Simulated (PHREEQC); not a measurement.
Predominance of Mn at 25 °C: total Mn 1e-05 mol/kgw, in an inert sodium salt; pH is set by adding NaOH or an inert acid, and the ionic strength runs from 0.0010 to 0.14 mol/kgw over the map. No CO2 enters from the air. The second axis is pe, inside the stability field of water, with full redox equilibrium. The run lets Pyrochroite, Pyrolusite, Manganite, Hausmannite, Bixbyite precipitate or redissolve, and no other solid.  Each point names the form that holds most of the Mn.

Computed with PHREEQC (ion-association model, wateq4f.dat).

**Question.** Which form predominates at each of these points? (1) pH 3, pe 8 (Eh 0.47 V); (2) pH 13, pe -8 (Eh -0.47 V); (3) pH 13, pe 0 (Eh 0.00 V); (4) pH 4, pe 2 (Eh 0.12 V); (5) pH 9, pe 10 (Eh 0.59 V); (6) pH 7, pe 12 (Eh 0.71 V).

**Answer.** (1) Mn+2; (2) Pyrochroite (solid); (3) Hausmannite (solid); (4) Mn+2; (5) Pyrolusite (solid); (6) Pyrolusite (solid).

Phases and species missing from the database can't appear, and slow reactions may keep a real system off this map.
